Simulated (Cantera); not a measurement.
Charge: 1 mol SiC, 3.3 mol H2O, 150 mol H2, 0.016 mol NH3, at 165 Torr.

Cantera equilibrium calculation (NASA polynomials, part measured and part estimated; ideal gas, pure solids and liquids). Candidate condensed phases: C, C6H6, C7H8, C8H18, H2O, Si, SiC, SiO2, Si2N2O, Si3N4; 151 gas species. The tables hold silica as quartz up to 1696 K and as liquid above; real silica turns to tridymite and cristobalite and melts near 1996 K. Equilibrium is a limit: real reactors are often held back by kinetics, nucleation or transport.

x: gas mole fraction; n: condensed amount in mol.

| T (K) | x H2 | x H | x H2O | x CO | x SiO | x CH4 | x N2 | n SiO2(β-quartz) | n SiO2(condensed) |
|---|---|---|---|---|---|---|---|---|---|
| 950 | 0.988 | [?] | 0.00561 | 0.00282 | <1e-12 | 0.00368 | 5.16e-5 | 1.00 | 0 |
| 1050 | 0.991 | [?] | 0.00287 | 0.00553 | <1e-12 | 0.000942 | 5.16e-5 | 1.00 | 0 |
| 1150 | 0.991 | [?] | 0.00209 | 0.00631 | 6.16e-12 | 0.000156 | 5.17e-5 | 1.00 | 0 |
| 1250 | 0.992 | [?] | 0.00196 | 0.00645 | 6.41e-10 | 2.57e-5 | 5.17e-5 | 1.00 | 0 |
| 1350 | 0.992 | [?] | 0.00194 | 0.00647 | 3.16e-8 | 5.19e-6 | 5.18e-5 | 1.000 | 0 |
| 1450 | 0.992 | [?] | 0.00194 | 0.00647 | 8.90e-7 | 1.30e-6 | 5.18e-5 | 1.000 | 0 |
| 1550 | 0.991 | [?] | 0.00196 | 0.00647 | 1.60e-5 | 3.85e-7 | 5.18e-5 | 0.998 | 0 |
| 1650 | 0.991 | [?] | 0.00212 | 0.00647 | 0.000185 | 1.23e-7 | 5.18e-5 | 0.971 | 0 |
| 1750 | 0.989 | [?] | 0.00310 | 0.00646 | 0.00116 | 3.28e-8 | 5.17e-5 | 0 | 0.820 |
| 1850 | 0.982 | [?] | 0.00608 | 0.00644 | 0.00416 | 7.12e-9 | 5.16e-5 | 0 | 0.356 |
| 1950 | 0.976 | [?] | 0.00834 | 0.00642 | 0.00643 | 2.42e-9 | 5.14e-5 | 0 | 0 |
| 2050 | 0.974 | [?] | 0.00833 | 0.00641 | 0.00642 | 1.24e-9 | 5.14e-5 | 0 | 0 |
| 2150 | 0.970 | [?] | 0.00831 | 0.00640 | 0.00641 | 6.73e-10 | 5.13e-5 | 0 | 0 |

**Question.** What belongs in the gaps?

**Answer.** 
- 950, x H: 1.18e-9
- 1050, x H: 1.72e-8
- 1150, x H: 1.58e-7
- 1250, x H: 1.03e-6
- 1350, x H: 5.06e-6
- 1450, x H: 2.01e-5
- 1550, x H: 6.69e-5
- 1650, x H: 0.000193
- 1750, x H: 0.000493
- 1850, x H: 0.00114
- 1950, x H: 0.00241
- 2050, x H: 0.00477
- 2150, x H: 0.00886
